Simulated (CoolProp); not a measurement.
A single-stage vapour-compression cycle with the fluid: evaporating at 230.15 K (dew point), condensing at 268.15 K (bubble point), superheat 2 K, subcooling 8 K, compressor efficiency 0.65, no pressure losses. The same conditions are run with several fluids, on thermodynamics alone (safety and materials aside).

Computed with CoolProp (reference Helmholtz-energy equation of state of each fluid (C2F6 (R116): Lemmon 2006; n-perfluorobutane: Gao 2022; chlorine: Thol 2021; isobutene: Lemmon 2005; CHF3 (R23): Penoncello 2003; ammonia: Gao 2020)).

```json
[
 {"fluid": "C2F6 (R116)", "cooling COP": "3.06", "pressure ratio": "3.33", "discharge temperature (K)": "277.5", "refrigerating effect (kJ/kg)": "67.2", "volumetric capacity (kJ/m³)": "2680"},
 {"fluid": "n-perfluorobutane", "cooling COP": "3.38", "pressure ratio": "6.67", "discharge temperature (K)": "268.1", "refrigerating effect (kJ/kg)": "79.8", "volumetric capacity (kJ/m³)": "134"},
 {"fluid": "chlorine", "cooling COP": "3.44", "pressure ratio": "4.66", "discharge temperature (K)": "393.7", "refrigerating effect (kJ/kg)": "265", "volumetric capacity (kJ/m³)": "662"},
 {"fluid": "isobutene", "cooling COP": "3.64", "pressure ratio": "5.73", "discharge temperature (K)": "302.0", "refrigerating effect (kJ/kg)": "362", "volumetric capacity (kJ/m³)": "204"},
 {"fluid": "CHF3 (R23)", "cooling COP": "3.24", "pressure ratio": "3.44", "discharge temperature (K)": "313.2", "refrigerating effect (kJ/kg)": "161", "volumetric capacity (kJ/m³)": "4250"},
 {"fluid": "ammonia", "cooling COP": "3.39", "pressure ratio": "5.83", "discharge temperature (K)": "406.8", "refrigerating effect (kJ/kg)": "1270", "volumetric capacity (kJ/m³)": "694"}
]
```

The compression ends wet for: n-perfluorobutane.
